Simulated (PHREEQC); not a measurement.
PHREEQC input (ion-association model, phreeqc.dat):

```
SOLUTION 1
  temp 25
  units mol/kgw
  pH 7 charge
  F 0.4186
  N(-3) 0.0826
  Si 0.039
END
```

Output:

```
Initial solution 1.

-----------------------------Solution composition------------------------------

	Elements           Molality       Moles

	F                 4.186e-01   4.186e-01
	N(-3)             8.260e-02   8.260e-02
	Si                3.900e-02   3.900e-02

----------------------------Description of solution----------------------------

                                       pH  =   1.917      Charge balance
                                       pe  =   4.000
    Specific Conductance (µS/cm,  25°C)  = 9787
                        Density (g/cm³)  =   1.00240
                               Volume (L)  =   1.00830
                        Activity of water  =   0.995
                 Ionic strength (mol/kgw)  =   1.365e-01
                       Mass of water (kg)  =   1.000e+00
                 Total alkalinity (eq/kg)  =  -3.360e-01
                       Temperature (°C)  =  25.00
                  Electrical balance (eq)  =  -1.070e-10
 Percent error, 100*(Cat-|An|)/(Cat+|An|)  =  -0.00
                               Iterations  =  11
                                  Total H  = 1.115228e+02
                                  Total O  = 5.550622e+01

----------------------------Distribution of species----------------------------

                                               Log       Log       Log    mole V
   Species          Molality    Activity  Molality  Activity     Gamma  cm³/mol

   H+              1.489e-02   1.210e-02    -1.827    -1.917    -0.090      0.00
   OH-             1.128e-12   8.318e-13   -11.948   -12.080    -0.132     -3.64
   H2O             5.551e+01   9.947e-01     1.744    -0.002     0.000     18.07
F             4.186e-01
   HF              1.578e-01   1.628e-01    -0.802    -0.788     0.014     12.50
   SiF6-2          3.900e-02   1.324e-02    -1.409    -1.878    -0.469     43.85
   F-              1.216e-02   8.969e-03    -1.915    -2.047    -0.132     -1.00
   HF2-            7.331e-03   5.603e-03    -2.135    -2.252    -0.117     22.38
H(0)          2.010e-15
   H2              1.005e-15   1.037e-15   -14.998   -14.984     0.014     28.61
N(-3)         8.260e-02
   NH4+            8.260e-02   5.921e-02    -1.083    -1.228    -0.145     18.21
   NH3             2.702e-09   2.788e-09    -8.568    -8.555     0.014     24.42
O(0)          0.000e+00
   O2              0.000e+00   0.000e+00   -62.430   -62.416     0.014     30.40
Si            3.900e-02
   SiF6-2          3.900e-02   1.324e-02    -1.409    -1.878    -0.469     43.85
   H4SiO4          7.427e-13   7.664e-13   -12.129   -12.116     0.014     52.08
   H3SiO4-         1.250e-20   9.337e-21   -19.903   -20.030    -0.127     28.29
   H2SiO4-2        1.497e-31   5.247e-32   -30.825   -31.280    -0.455     (0)

------------------------------Saturation indices-------------------------------

  Phase               SI** log IAP   log K(298 K,   1 atm)

  Chalcedony       -8.56    -12.11   -3.55  SiO2
  H2(g)           -11.88    -14.98   -3.10  H2
  H2O(g)           -1.51     -0.00    1.50  H2O
  NH3(g)          -10.35     -8.55    1.80  NH3
  O2(g)           -59.52    -62.42   -2.89  O2
  Quartz           -8.13    -12.11   -3.98  SiO2
  SiO2(a)          -9.40    -12.11   -2.71  SiO2

**For a gas, SI = log10(fugacity). Fugacity = pressure * phi / 1 atm.
  For ideal gases, phi = 1.
```

This is a speciation only: nothing precipitates in the calculation. Complexes and solids missing from the database can't appear. SiF6-2 is the database's only silicon fluoride. Rows of some solids may be left out of the saturation table. The pe isn't typed and stays at its default of 4, so the indices of metals, sulfur and redox gases mean little. The printed conductance leaves out ions that have no diffusion coefficient in the database.
